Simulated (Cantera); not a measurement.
Input (Python, Cantera) and output of one run.

```python
import numpy as np
import cantera as ct

gas_names = """
    C CF CF2 CF3 CF4 C2 C2F2 C2F4 C3 C4 C5 F F2
""".split()
cond_names = """
    C(gr)
""".split()


# ... load() reads the species with a 1 bar reference pressure and builds the phases ...
atoms = {
    'C2F6': {'C': 2, 'F': 6},
    'F2': {'F': 2},
}
top_T = {'C(gr)': 4500}  # K; cautious upper limits of use, not melting points


# ... equilibrate(T, P, feed) seeds the gas with the atoms and calls Mixture.equilibrate('TP', solver="vcs", rtol=1e-11, max_steps=5000) ...
results = []
feed = {'C2F6': 1, 'F2': 0.064}  # mol
for P in [1, 4.2, 18, 75, 320, 1300, 5600, 24000, 100000]:
    for T in [2000, 2100, 2200, 2300, 2400, 2500, 2600, 2700, 2800, 2900, 3000, 3100, 3200]:
        mix = equilibrate(T, P, feed)
        results.append((T, P, feed, dict(zip(mix.species_names, mix.species_moles))))

for T, P, feed, n in results:
    print(f"{T:7g} {P:10.4g}  " + (" + ".join(c for c in cond_names if n.get(c, 0) > 1e-12) or "gas only"))
```

Result:

```
   2000          1  C(gr)
   2100          1  C(gr)
   2200          1  C(gr)
   2300          1  C(gr)
   2400          1  C(gr)
   2500          1  C(gr)
   2600          1  gas only
   2700          1  gas only
   2800          1  gas only
   2900          1  gas only
   3000          1  gas only
   3100          1  gas only
   3200          1  gas only
   2000        4.2  C(gr)
   2100        4.2  C(gr)
   2200        4.2  C(gr)
   2300        4.2  C(gr)
   2400        4.2  C(gr)
   2500        4.2  C(gr)
   2600        4.2  C(gr)
   2700        4.2  gas only
   2800        4.2  gas only
   2900        4.2  gas only
   3000        4.2  gas only
   3100        4.2  gas only
   3200        4.2  gas only
   2000         18  C(gr)
   2100         18  C(gr)
   2200         18  C(gr)
   2300         18  C(gr)
   2400         18  C(gr)
   2500         18  C(gr)
   2600         18  C(gr)
   2700         18  C(gr)
   2800         18  gas only
   2900         18  gas only
   3000         18  gas only
   3100         18  gas only
   3200         18  gas only
   2000         75  C(gr)
   2100         75  C(gr)
   2200         75  C(gr)
   2300         75  C(gr)
   2400         75  C(gr)
   2500         75  C(gr)
   2600         75  C(gr)
   2700         75  C(gr)
   2800         75  C(gr)
   2900         75  gas only
   3000         75  gas only
   3100         75  gas only
   3200         75  gas only
   2000        320  C(gr)
   2100        320  C(gr)
   2200        320  C(gr)
   2300        320  C(gr)
   2400        320  C(gr)
   2500        320  C(gr)
   2600        320  C(gr)
   2700        320  C(gr)
   2800        320  C(gr)
   2900        320  C(gr)
   3000        320  gas only
   3100        320  gas only
   3200        320  gas only
   2000       1300  C(gr)
   2100       1300  C(gr)
   2200       1300  C(gr)
   2300       1300  C(gr)
   2400       1300  gas only
   2500       1300  C(gr)
   2600       1300  C(gr)
   2700       1300  C(gr)
   2800       1300  C(gr)
   2900       1300  C(gr)
   3000       1300  C(gr)
   3100       1300  gas only
   3200       1300  gas only
   2000       5600  C(gr)
   2100       5600  C(gr)
   2200       5600  C(gr)
   2300       5600  C(gr)
   2400       5600  C(gr)
   2500       5600  gas only
   2600       5600  gas only
   2700       5600  gas only
   2800       5600  C(gr)
   2900       5600  C(gr)
   3000       5600  C(gr)
   3100       5600  C(gr)
   3200       5600  gas only
   2000    2.4e+04  C(gr)
   2100    2.4e+04  C(gr)
   2200    2.4e+04  C(gr)
   2300    2.4e+04  C(gr)
   2400    2.4e+04  C(gr)
   2500    2.4e+04  C(gr)
   2600    2.4e+04  gas only
   2700    2.4e+04  gas only
   2800    2.4e+04  gas only
   2900    2.4e+04  gas only
   3000    2.4e+04  gas only
   3100    2.4e+04  C(gr)
   3200    2.4e+04  C(gr)
   2000      1e+05  C(gr)
   2100      1e+05  C(gr)
   2200      1e+05  C(gr)
   2300      1e+05  C(gr)
   2400      1e+05  C(gr)
   2500      1e+05  C(gr)
   2600      1e+05  C(gr)
   2700      1e+05  gas only
   2800      1e+05  gas only
   2900      1e+05  gas only
   3000      1e+05  gas only
   3100      1e+05  gas only
   3200      1e+05  gas only
```

Equilibrium computed with Cantera from the NASA thermochemical tables; the gas is ideal and each condensed phase is pure. The feed counts by its element totals alone.
